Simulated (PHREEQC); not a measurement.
PHREEQC input (Pitzer model, pitzer.dat):

```
SOLUTION 1
  temp 25
  units mol/kgw
  pH 7 charge
  Na 2.3
  Cl 1.36
  Ca 0.68
END
```

Output (species under 1e-10 mol/kgw left out):

```
Initial solution 1.

-----------------------------Solution composition------------------------------

	Elements           Molality       Moles

	Ca                6.800e-01   6.800e-01
	Cl                1.360e+00   1.360e+00
	Na                2.300e+00   2.300e+00

----------------------------Description of solution----------------------------

                                       pH  =  13.845      Charge balance
                                       pe  =   4.000
    Specific Conductance (µS/cm,  25°C)  = 275476
                        Density (g/cm³)  =   1.13608
                               Volume (L)  =   1.02763
                        Activity of water  =   0.898
                 Ionic strength (mol/kgw)  =   4.340e+00
                       Mass of water (kg)  =   1.000e+00
                 Total alkalinity (eq/kg)  =   2.300e+00
                       Temperature (°C)  =  25.00
                  Electrical balance (eq)  =  -3.764e-10
 Percent error, 100*(Cat-|An|)/(Cat+|An|)  =  -0.00
                               Iterations  =  17
                         Gamma iterations  =   5
                      Osmotic coefficient  =   0.89725
                         Density of water  =   0.99704
                                  Total H  = 1.133124e+02
                                  Total O  = 5.780622e+01

----------------------------Distribution of species----------------------------

                                                    MacInnes  MacInnes
                                MacInnes       Log       Log       Log    mole V
   Species          Molality    Activity  Molality  Activity     Gamma  cm³/mol

   OH-             2.300e+00   6.367e-01     0.362    -0.196    -0.558      2.56
   H2O             5.551e+01   8.982e-01     1.744    -0.047     0.000     18.07
Ca            6.800e-01
   Ca+2            6.800e-01   2.021e-02    -0.167    -1.694    -1.527    -14.93
Cl            1.360e+00
   Cl-             1.360e+00   7.918e-01     0.134    -0.101    -0.235     19.82
Na            2.300e+00
   Na+             2.300e+00   2.403e+00     0.362     0.381     0.019      0.86

------------------------------Saturation indices-------------------------------

  Phase               SI** log IAP   log K(298 K,   1 atm)

  H2O(g)           -1.55     -0.05    1.50  H2O
  Halite           -1.30      0.28    1.58  NaCl
  Portlandite       3.10     -2.09   -5.19  Ca(OH)2

**For a gas, SI = log10(fugacity). Fugacity = pressure * phi / 1 atm.
  For ideal gases, phi = 1.
```

No solid was allowed to form. The solution is supersaturated, for example in Portlandite, so a real one may precipitate; this is no full list. Species that the database lacks are ignored. In brines, pH and single-ion activities rest on the MacInnes convention. Rows of some solids may be left out of the saturation table. The pe isn't typed and stays at its default of 4, so the indices of metals, sulfur and redox gases mean little.
